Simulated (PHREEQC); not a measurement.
0.2 mol of Clpyromorphite (Pb5(PO4)3Cl) is brought to equilibrium with 1 kg of water holding 62 mmol/kgw HCl, with rising amounts of H2SiF6, at 25 °C. Oxygen is held at 0.21 atm. No CO2 enters from the air. Names ending in (a), (am) or -a are amorphous solids. Only these solids could form: Clpyromorphite, PbF2, Matlockite, Litharge, Cotunnite, Laurionite, Hxypyromorphite, SiO2(a).

Equilibrium calculation in PHREEQC: ion-association model, wateq4f.dat.

| H2SiF6 added (mol) | pH | dissolved Pb (mol/kgw) | dissolved P (mol/kgw) | dissolved Cl (mol/kgw) | Matlockite (mol) | SiO2(a) (mol) | H3PO4 (mol/kgw) | H2PO4- (mol/kgw) |
|---|---|---|---|---|---|---|---|---|
| 0 | 1.29 | 0.000697 | 0.000418 | 0.0621 | 0 | 0 | 0.000359 | 5.90e-5 |
| 0.0167 | 1.13 | 0.000649 | 0.00151 | 0.0606 | 0.00187 | 0 | 0.00135 | [?] |
| 0.025 | 1.07 | 0.000727 | 0.00200 | 0.0601 | 0.00261 | 0 | 0.00181 | 0.000191 |
| 0.0333 | 1.01 | [?] | 0.00254 | 0.0594 | 0.00344 | 0.000152 | 0.00232 | 0.000220 |
| 0.05 | 0.92 | 0.000943 | 0.00377 | 0.0579 | 0.00535 | 0.000674 | 0.00350 | 0.000276 |
| 0.0667 | 0.84 | 0.00108 | 0.00509 | 0.0563 | 0.00740 | 0.00119 | 0.00476 | 0.000325 |
| 0.075 | 0.81 | 0.00115 | [?] | 0.0555 | [?] | [?] | 0.00542 | 0.000347 |
| 0.0833 | 0.78 | 0.00122 | 0.00645 | 0.0546 | 0.00952 | 0.00169 | 0.00608 | 0.000368 |
| 0.1 | 0.72 | 0.00135 | 0.00783 | 0.0529 | 0.0117 | 0.00218 | 0.00743 | 0.000405 |

What belongs in the gaps?


- 0.0167, H2PO4- (mol/kgw): 0.000162
- 0.0333, dissolved Pb (mol/kgw): 0.000802
- 0.075, dissolved P (mol/kgw): 0.00576
- 0.075, Matlockite (mol): 0.00845
- 0.075, SiO2(a) (mol): 0.00144

H3PO4, which wateq4f.dat lacks, is added to it with the constant of phreeqc.dat. SiF6-2 is the database's only silicon fluoride. The database has no phosphate complexes of Pb.
